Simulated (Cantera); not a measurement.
# Reactions in the system F-N-O-Si

Source: NASA polynomial tables (part measured, part estimated), evaluated in Cantera. Values are per mole of reaction as written; species without (g) are pure solids or liquids, kept so even where they would boil at 1 bar.

3 SiF4(g) + 2 Si2N2O ⇌ 4 NF3(g) + O2(g) + 7 Si

```json
[
 {"T (K)": "300", "ΔH° (kJ)": "6213.1", "ΔS° (J/K)": "439.8", "ΔG° (kJ)": "6081.2", "log10 K": "-1058.80", "condensed phases": "Si2N2O(s), Si(s)"},
 {"T (K)": "1348", "ΔH° (kJ)": "6212.9", "ΔS° (J/K)": "442.8", "ΔG° (kJ)": "5616.0", "log10 K": "-217.61", "condensed phases": "Si2N2O(s), Si(s)"},
 {"T (K)": "1448", "ΔH° (kJ)": "6212.9", "ΔS° (J/K)": "442.8", "ΔG° (kJ)": "5571.7", "log10 K": "-200.99", "condensed phases": "Si2N2O(s), Si(s)"},
 {"T (K)": "1548", "ΔH° (kJ)": "6213.0", "ΔS° (J/K)": "442.9", "ΔG° (kJ)": "5527.4", "log10 K": "-186.51", "condensed phases": "Si2N2O(s), Si(s)"},
 {"T (K)": "1648", "ΔH° (kJ)": "6213.1", "ΔS° (J/K)": "443.0", "ΔG° (kJ)": "5483.1", "log10 K": "-173.79", "condensed phases": "Si2N2O(s), Si(s)"},
 {"T (K)": "1748", "ΔH° (kJ)": "6564.0", "ΔS° (J/K)": "650.6", "ΔG° (kJ)": "5426.8", "log10 K": "-162.16", "condensed phases": "Si2N2O(s), Si(l)"},
 {"T (K)": "1848", "ΔH° (kJ)": "6562.8", "ΔS° (J/K)": "649.9", "ΔG° (kJ)": "5361.8", "log10 K": "-151.55", "condensed phases": "Si2N2O(s), Si(l)"},
 {"T (K)": "1948", "ΔH° (kJ)": "6561.4", "ΔS° (J/K)": "649.1", "ΔG° (kJ)": "5296.8", "log10 K": "-142.03", "condensed phases": "Si2N2O(s), Si(l)"}
]
```
